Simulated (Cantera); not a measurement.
Charge: 1 mol acetone, 2.8 mol H2, 0.51 mol N2, at 1075 K and 96.0 bar.

These are equilibrium values from Cantera (NASA tables, ideal gas, pure condensed phases), not measurements of a reactor. Candidate condensed phases: C, C6H6, C7H8, C8H18, H2O; 136 gas species. The feed counts by its element totals alone. The ideal-gas law is rough above about 30 bar. Rates play no part.

Base state: CH4 0.395, H2 0.302, H2O 0.138, N2 0.107, CO 0.0376, CO2 0.0185, NH3 0.00191, C2H6 0.000168 (mole fractions); condensed: C(graphite).

Problem. What changes in the equilibrium state with this change: temperature from 1075 K to 2823 K?

Solution. 
```csv
species,before,after
H2,0.302,0.735
CO,0.0376,0.137
N2,0.107,0.0532
CH4,0.395,0.00494
H2O,0.138,0.000116
C2H2 (acetylene),2.27e-9,0.0265
HCN,2.85e-6,0.0286
CO2,0.0185,3.09e-6
H,<1e-9,0.00776
HNC,7.02e-9,0.00465
C4H2,<1e-9,0.000397
"C(graphite), mol",0.877,1.30
```

Problem. What changes in the equilibrium state with this change: temperature from 1075 K to 2473.15 K?

Solution. 
| species | before | after |
|---|---|---|
| H2 | 0.302 | 0.764 |
| CO | 0.0376 | 0.138 |
| N2 | 0.107 | 0.0622 |
| CH4 | 0.395 | 0.00879 |
| H2O | 0.138 | 0.000263 |
| HCN | 2.85e-6 | 0.0144 |
| CO2 | 0.0185 | 7.73e-6 |
| C2H2 (acetylene) | 2.27e-9 | 0.00737 |
| H | <1e-9 | 0.00199 |
| HNC | 7.02e-9 | 0.00164 |
| C4H2 | <1e-9 | 2.94e-5 |
| CH3 | 1.94e-8 | 0.000414 |
| C(graphite), mol | 0.877 | 1.70 |
